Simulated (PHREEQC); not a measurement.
PHREEQC input (ion-association model, phreeqc.dat):

```
SOLUTION 1
  temp 25
  units mol/kgw
  pH 7 charge
  P 0.25
  Na 0.2512
  S(6) 0.0006
END
```

Output (species under 1e-08 mol/kgw left out):

```
Initial solution 1.

-----------------------------Solution composition------------------------------

	Elements           Molality       Moles

	Na                2.512e-01   2.512e-01
	P                 2.500e-01   2.500e-01
	S(6)              6.000e-04   6.000e-04

----------------------------Description of solution----------------------------

                                       pH  =   4.377      Charge balance
                                       pe  =   4.000
    Specific Conductance (µS/cm,  25°C)  = 15853
                        Density (g/cm³)  =   1.01864
                               Volume (L)  =   1.01123
                        Activity of water  =   0.991
                 Ionic strength (mol/kgw)  =   2.524e-01
                       Mass of water (kg)  =   1.000e+00
                 Total alkalinity (eq/kg)  =  -2.240e-14
                       Temperature (°C)  =  25.00
                  Electrical balance (eq)  =   1.144e-13
 Percent error, 100*(Cat-|An|)/(Cat+|An|)  =   0.00
                               Iterations  =  10
                                  Total H  = 1.115124e+02
                                  Total O  = 5.650862e+01

----------------------------Distribution of species----------------------------

                                               Log       Log       Log    mole V
   Species          Molality    Activity  Molality  Activity     Gamma  cm³/mol

   H+              5.318e-05   4.194e-05    -4.274    -4.377    -0.103      0.00
   H2O             5.551e+01   9.915e-01     1.744    -0.004     0.000     18.07
Na            2.512e-01
   Na+             2.509e-01   1.850e-01    -0.600    -0.733    -0.132     -0.87
   NaSO4-          1.519e-04   1.112e-04    -3.818    -3.954    -0.135     18.09
   NaHPO4-         1.323e-04   9.685e-05    -3.878    -4.014    -0.135     51.57
P             2.500e-01
   H2PO4-          2.478e-01   1.814e-01    -0.606    -0.741    -0.135     33.94
   H3PO4           1.057e-03   1.120e-03    -2.976    -2.951     0.025     47.41
   HPO4-2          9.785e-04   2.685e-04    -3.009    -3.571    -0.562      8.49
   NaHPO4-         1.323e-04   9.685e-05    -3.878    -4.014    -0.135     51.57
S(6)          6.000e-04
   SO4-2           4.474e-04   1.200e-04    -3.349    -3.921    -0.572     16.29
   NaSO4-          1.519e-04   1.112e-04    -3.818    -3.954    -0.135     18.09
   HSO4-           6.628e-07   4.892e-07    -6.179    -6.311    -0.132     40.70

------------------------------Saturation indices-------------------------------

  Phase               SI** log IAP   log K(298 K,   1 atm)

  H2(g)           -16.80    -19.90   -3.10  H2
  H2O(g)           -1.51     -0.00    1.50  H2O
  O2(g)           -49.69    -52.58   -2.89  O2

**For a gas, SI = log10(fugacity). Fugacity = pressure * phi / 1 atm.
  For ideal gases, phi = 1.
```

This is a speciation only: nothing precipitates in the calculation. Rows of some solids may be left out of the saturation table. The pe isn't typed and stays at its default of 4, so the indices of metals, sulfur and redox gases mean little.
